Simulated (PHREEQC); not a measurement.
Predominance of Cd at 25 °C: total Cd 0.0002 mol/kgw, S(6) 0.036, Cl 0.012, in an inert sodium salt; pH is set by adding NaOH or an inert acid, and the ionic strength runs from 0.15 to 0.32 mol/kgw over the map. No CO2 enters from the air. The second axis is pe, inside the stability field of water, with full redox equilibrium. Only these solids could form: Cd(OH)2, CdOHCl, Greenockite, CdMetal.  Each point names the form that holds most of the Cd.

All values are PHREEQC results (ion-association model, wateq4f.dat), not measurements.

### Question
Which form predominates at each of these points? (1) pH 2, pe 5 (Eh 0.30 V); (2) pH 12, pe 0.5 (Eh 0.03 V); (3) pH 1, pe 0.5 (Eh 0.03 V); (4) pH 7, pe 8 (Eh 0.47 V).

### Answer
(1) Cd+2; (2) Cd(OH)2 (solid); (3) Greenockite (solid); (4) Cd+2.

Phases and species missing from the database can't appear, and slow reactions may keep a real system off this map.  Bromine and chlorine redox is not in the database.
